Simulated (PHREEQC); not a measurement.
A PHREEQC input (ion-association model, wateq4f.dat):

```
SOLUTION 1
  temp 25
  units mg/kgw
  pH 5.63
  pe -0.8
  Na 15
  K 0.258
  Ca 3.04
  Mg 1.31
  Cl 6.77
  S(6) 6.81 as SO4
  Alkalinity 36.9 as HCO3 charge
  Br 0.573
  Sr 0.0556
  Ba 0.145
END
USE solution 1
EQUILIBRIUM_PHASES 1
  Celestite 0 0
  CO2(g) -2 10
END
```

It stops with these messages:

```
ERROR: Alkalinity cannot be used with charge balance or solution phase boundary constraints.
ERROR: Program terminating due to input errors.
```

The fault: charge balance asked on alkalinity. The line should read `as HCO3` where the input has `as HCO3 charge`. With the mend the run ends at pH 6.58 and ionic strength 0.00113 mol/kgw.
